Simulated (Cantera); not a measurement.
A freely propagating, adiabatic, planar premixed flame of C2H6 : O2 : N2 = 1 : 3.65 : 17.5 (molar parts), equivalence ratio 0.96, unburnt at 575 K and 735 Torr; mixture-averaged transport, grid criteria slope 0.08 and curve 0.16, no radiation.

Detailed kinetics in Cantera: GRI-Mech 3.0 (53 species, 325 reactions). Burning velocities carry a grid error of a few per cent, more on coarse grids.

Q: What does this change do: C2H6 1 to 1.3 parts?

A: 
```
quantity                     before      after
------------------------  ---------  ---------
laminar burning velocity  86.6 cm/s  82.4 cm/s
thermal thickness          0.406 mm   0.393 mm
peak x(OH)                  0.00660    0.00440
peak x(HCO)                 5.33e-5    5.20e-5
peak x(C2H4)                0.00464    0.00681
```

Q: What does this change do: inlet temperature 575 to 500 K?

A: 
```csv
quantity,before,after
laminar burning velocity,86.6 cm/s,64.3 cm/s
thermal thickness,0.406 mm,0.443 mm
peak x(OH),0.00660,0.00595
peak x(HCO),5.33e-5,4.53e-5
peak x(C2H4),0.00464,0.00443
```
